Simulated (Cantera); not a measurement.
Charge: 1 mol Ti(NMe₂)₄, 0.93 mol CH₄, 13 mol N₂, equilibrated at 2073 K and 750 Torr.

Equilibrium computed with Cantera from the NASA thermochemical tables; the gas is ideal and each condensed phase is pure. Candidate condensed phases: C, C₆H₆, C₇H₈, C₈H₁₈, Ti, TiC, TiN; 93 gas species. The feed counts by its element totals alone. TiC: taken at fixed stoichiometry. Rates play no part.

Base state: N₂ 0.514, H₂ 0.473, HCN 0.00959, H 0.00181, HNC 0.000620, C₂H₂ (acetylene) 0.000580, CH₄ 7.88e-5 (mole fractions); condensed: C(graphite) + TiC(s).

**Question.** What changes in the equilibrium state with this change: temperature from 2073 K to 1398.15 K?

**Answer.** 
```csv
species,before,after
N₂,0.514,0.512
H₂,0.473,0.487
CH₄,7.88e-5,0.00104
HCN,0.00959,0.000244
H,0.00181,3.31e-6
C₂H₂ (acetylene),0.000580,1.20e-6
HNC,0.000620,2.89e-6
NH₃,4.17e-6,2.09e-5
"C(graphite), mol",7.60,8.89
"TiC(s), mol",1.00,0
"TiN(s), mol",0,1.00
```
TiN: taken at fixed stoichiometry.
